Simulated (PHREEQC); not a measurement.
Part of a PHREEQC output (ion-association model, phreeqc.dat) (species under 1e-09 mol/kgw left out):

```
Initial solution 1.

-----------------------------Solution composition------------------------------

	Elements           Molality       Moles

	B                 1.100e-04   1.100e-04
	Cu(2)             6.900e-02   6.900e-02
	F                 4.400e-04   4.400e-04
	Na                7.800e-01   7.800e-01
	S(6)              4.590e-01   4.590e-01

----------------------------Description of solution----------------------------

                                       pH  =   4.183      Charge balance
                                       pe  =   4.000
    Specific Conductance (µS/cm,  25°C)  = 40907
                        Density (g/cm³)  =   1.05493
                               Volume (L)  =   1.01089
                        Activity of water  =   0.981
                 Ionic strength (mol/kgw)  =   9.886e-01
                       Mass of water (kg)  =   1.000e+00
                 Total alkalinity (eq/kg)  =  -4.400e-04
                       Temperature (°C)  =  25.00
                  Electrical balance (eq)  =  -8.415e-14
 Percent error, 100*(Cat-|An|)/(Cat+|An|)  =  -0.00
                               Iterations  =   9
                                  Total H  = 1.110132e+02
                                  Total O  = 5.734255e+01

----------------------------Distribution of species----------------------------

                                               Log       Log       Log    mole V
   Species          Molality    Activity  Molality  Activity     Gamma  cm³/mol

   H+              8.828e-05   6.564e-05    -4.054    -4.183    -0.129      0.00
   H2O             5.551e+01   9.810e-01     1.744    -0.008     0.000     18.07
B             1.100e-04
   H3BO3           1.100e-04   1.381e-04    -3.959    -3.860     0.099     39.23
   BF2(OH)2-       2.090e-08   1.649e-08    -7.680    -7.783    -0.103     (0)
   BF(OH)3-        1.425e-08   1.124e-08    -7.846    -7.949    -0.103     (0)
   H2BO3-          1.535e-09   1.210e-09    -8.814    -8.917    -0.103     (0)
Cu(2)         6.900e-02
   CuSO4           4.030e-02   5.060e-02    -1.395    -1.296     0.099     13.09
   Cu+2            2.867e-02   5.916e-03    -1.543    -2.228    -0.685    -25.12
   CuF+            2.791e-05   2.202e-05    -4.554    -4.657    -0.103     (0)
   CuOH+           1.467e-06   8.842e-07    -5.834    -6.053    -0.220     (0)
   Cu2(OH)2+2      8.835e-07   3.421e-07    -6.054    -6.466    -0.412     (0)
   Cu(OH)2         2.199e-08   2.761e-08    -7.658    -7.559     0.099     (0)
F             4.400e-04
   F-              3.527e-04   2.045e-04    -3.453    -3.689    -0.237     -0.41
   NaF             4.328e-05   5.434e-05    -4.364    -4.265     0.099      7.26
   CuF+            2.791e-05   2.202e-05    -4.554    -4.657    -0.103     (0)
   HF              1.603e-05   2.013e-05    -4.795    -4.696     0.099     12.50
   BF2(OH)2-       2.090e-08   1.649e-08    -7.680    -7.783    -0.103     (0)
   HF2-            2.003e-08   1.580e-08    -7.698    -7.801    -0.103     22.97
   BF(OH)3-        1.425e-08   1.124e-08    -7.846    -7.949    -0.103     (0)
Na            7.800e-01
   Na+             6.320e-01   4.617e-01    -0.199    -0.336    -0.136     -0.31
   NaSO4-          1.479e-01   9.695e-02    -0.830    -1.013    -0.183     22.93
   NaF             4.328e-05   5.434e-05    -4.364    -4.265     0.099      7.26
S(6)          4.590e-01
   SO4-2           2.704e-01   4.189e-02    -0.568    -1.378    -0.810     18.15
   NaSO4-          1.479e-01   9.695e-02    -0.830    -1.013    -0.183     22.93
   CuSO4           4.030e-02   5.060e-02    -1.395    -1.296     0.099     13.09
   HSO4-           3.389e-04   2.673e-04    -3.470    -3.573    -0.103     41.10

------------------------------Saturation indices-------------------------------

  Phase               SI** log IAP   log K(298 K,   1 atm)

  H2(g)           -16.41    -19.52   -3.10  H2
  H2O(g)           -1.51     -0.01    1.50  H2O
  O2(g)           -50.47    -53.37   -2.89  O2

**For a gas, SI = log10(fugacity). Fugacity = pressure * phi / 1 atm.
  For ideal gases, phi = 1.
```

**Question.** What share of the Cu does its main species hold, and what mean charge does dissolved Cu carry?

**Answer.** CuSO4 holds 58 % of the Cu; over all its species the charge per Cu is 0.83.

This is a speciation only: nothing precipitates in the calculation. The ionic strength is past about 0.7 mol/kgw, beyond the range of this activity model, so the values are rough. Complexes and solids missing from the database can't appear. Real BF4- forms and hydrolyses slowly; the run takes it at equilibrium. Rows of some solids may be left out of the saturation table. The pe isn't typed and stays at its default of 4, so the indices of metals, sulfur and redox gases mean little.
